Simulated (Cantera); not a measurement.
A perfectly stirred reactor is fed with 3.84 % C₂H₄, 20.2 % O₂, 76.0 % N₂, at 9750 Torr; it is adiabatic with a 775 K inlet, and is followed from long to short residence time, starting on the burning branch (τ in s: 0.16, 0.059, 0.021, 0.0076, 0.0027, 0.00098, 0.00035, 0.00013, 4.6e-05, 1.6e-05, 5.9e-06).

Model: GRI-Mech 3.0 (53 species, 325 reactions), integrated in Cantera. GRI-Mech 3.0 was tuned for natural gas; its chemistry of ethylene as a main component is partial and can be far from experiment. The pressure lies above the range GRI-Mech 3.0 was tuned for (to about 10 atm).

Problem. Predict: blow-out, bracketed by the residence times tried; x(C₂H₄) at τ = 0.160 s; x(O₂) at τ = 0.160 s; x(H₂O) at τ = 0.160 s; x(H₂O₂) at τ = 0.160 s; x(CH₂O) at τ = 0.160 s; x(C₂H₄) at τ = 0.980 ms; x(O₂) at τ = 0.980 ms; x(H₂O) at τ = 0.980 ms; x(H₂O₂) at τ = 0.980 ms; x(CH₂O) at τ = 0.980 ms.

Solution. 
```
Item                                                                           Value
------------------------------------------------  ----------------------------------
blow-out, bracketed by the residence times tried  burning at 16.0 µs, out at 5.90 µs
x(C₂H₄) at τ = 0.160 s                                                       2.07e-7
x(O₂) at τ = 0.160 s                                                          0.0850
x(H₂O) at τ = 0.160 s                                                         0.0760
x(H₂O₂) at τ = 0.160 s                                                       2.19e-7
x(CH₂O) at τ = 0.160 s                                                       1.47e-8
x(C₂H₄) at τ = 0.980 ms                                                      1.94e-5
x(O₂) at τ = 0.980 ms                                                         0.0868
x(H₂O) at τ = 0.980 ms                                                        0.0753
x(H₂O₂) at τ = 0.980 ms                                                      3.38e-7
x(CH₂O) at τ = 0.980 ms                                                      1.63e-6
```
